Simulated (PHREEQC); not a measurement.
**Acid rinse or clean: speciation**

Dissolve 1.3 mmol/kgw HNO3, 43 mmol/kgw FeCl3 and 0.054 mmol/kgw KCl at 71 °C. Closed to the air; pH follows from the charge balance.

Computed with PHREEQC (ion-association model, phreeqc.dat).

Question: Give the saturation index SI = log(IAP/K) of Hematite (Fe2O3), Goethite (FeOOH), before anything precipitates. Which could form?

Answer: Hematite +11.29; Goethite +4.55. Supersaturated: Hematite, Goethite. (pH 1.78.)

Away from 25 °C the constants follow the database's enthalpies or fits; those with neither stay at their 25 °C values.
